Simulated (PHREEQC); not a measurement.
Predominance of As at 25 °C: total As 2e-06 mol/kgw, in an inert sodium salt; pH is set by adding NaOH or an inert acid, and the ionic strength runs from 0.10 to 0.24 mol/kgw over the map. No CO2 enters from the air. The second axis is pe, inside the stability field of water, with full redox equilibrium. Solids allowed: Arsenolite, As_native. Others were left out.  Each point names the form that holds most of the As.

The numbers come from PHREEQC with the ion-association model, wateq4f.dat.

**Question.** At pe = 5, how does the predominant form change with pH (grid from 1 to 13, step 1)?

**Answer.** H3AsO3 (aq) at pH 1 to 3; H2AsO4- at pH 4 to 6; HAsO4-2 at pH 7 to 11; AsO4-3 at pH 12 to 13.

**Question.** At pe = 7, how does the predominant form change with pH (grid from 1 to 13, step 1)?

**Answer.** H3AsO3 (aq) at pH 1 to 2; H2AsO4- at pH 3 to 6; HAsO4-2 at pH 7 to 11; AsO4-3 at pH 12 to 13.

Phases and species missing from the database can't appear, and slow reactions may keep a real system off this map.
